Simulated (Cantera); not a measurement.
# Reactions in the system Cl-F-N-Sr

Cantera with NASA thermochemical tables; ideal gases at 1 bar, condensed phases pure. Values are per mole of reaction as written; species without (g) are pure solids or liquids, kept so even where they would boil at 1 bar.

3 SrCl2 + 2 NF3(g) ⇌ N2(g) + 3 SrF2 + 3 Cl2(g)

| T (K) | ΔH° (kJ) | ΔS° (J/K) | ΔG° (kJ) | log10 K | condensed phases |
|---|---|---|---|---|---|
| 1550 | -993.3 | 147.9 | -1222.5 | 41.20 | SrCl2(l), SrF2(s) |
| 1700 | -982.1 | 154.8 | -1245.3 | 38.26 | SrCl2(l), SrF2(s) |
| 1850 | -895.9 | 204.2 | -1273.6 | 35.96 | SrCl2(l), SrF2(l) |
| 2000 | -901.5 | 201.3 | -1304.0 | 34.06 | SrCl2(l), SrF2(l) |
| 2150 | -907.1 | 198.6 | -1334.0 | 32.41 | SrCl2(l), SrF2(l) |
